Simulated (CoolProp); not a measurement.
A single-stage vapour-compression cycle with CHF3 (R23): evaporating at 227.15 K (dew point), condensing at 265.15 K (bubble point), superheat 5 K, subcooling 8 K, compressor efficiency 0.85, no pressure losses. Each further row changes one setting.

Computed with CoolProp (reference Helmholtz-energy equation of state, Penoncello 2003).

| case | cooling COP | pressure ratio | discharge temperature (K) | refrigerating effect (kJ/kg) | volumetric capacity (kJ/m³) |
|---|---|---|---|---|---|
| as stated | 4.19 | 3.55 | 302.7 | 167 | 3860 |
| evaporating temperature 232.15 K | 5.05 | 2.93 | … | 169 | … |
| condensing temperature 260.15 K | 5.00 | 3.07 | … | 175 | 4030 |
| subcooling 13 K | 4.38 | 3.55 | 302.7 | 175 | 4030 |
| superheat 15 K | 4.12 | 3.55 | 314.5 | 176 | … |
| compressor efficiency 0.75 | … | 3.55 | 308.4 | 167 | 3860 |

### Question
Complete the blanks.

### Answer

- evaporating temperature 232.15 K, discharge temperature (K): 297.4
- evaporating temperature 232.15 K, volumetric capacity (kJ/m³): 4700
- condensing temperature 260.15 K, discharge temperature (K): 293.9
- superheat 15 K, volumetric capacity (kJ/m³): 3800
- compressor efficiency 0.75, cooling COP: 3.70
